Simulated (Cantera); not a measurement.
Cantera with NASA thermochemical tables; ideal gases at 1 bar, condensed phases pure. Values are per mole of reaction as written; species without (g) are pure solids or liquids, kept so even where they would boil at 1 bar.

**Question.** Between 448 and 1048 K, where is each reaction favourable under standard conditions?
- 4 CrO₃(g) + 2 NO(g) = 2 Cr₂N + 7 O₂(g)
- 2 Cr₂N + 3 O₂(g) = 2 CrN + 2 CrO₃(g)

**Answer.** 
- 4 CrO₃(g) + 2 NO(g) = 2 Cr₂N + 7 O₂(g): ΔG° is 701 kJ at 448 K and 632 kJ at 1048 K; it stays positive (K < 1). ΔH° is 766 kJ and ΔS° 127 J/K at 1048 K.
- 2 Cr₂N + 3 O₂(g) = 2 CrN + 2 CrO₃(g): ΔG° is -507 kJ at 448 K and -418 kJ at 1048 K; it stays negative (K > 1). ΔH° is -579 kJ and ΔS° -153 J/K at 1048 K.
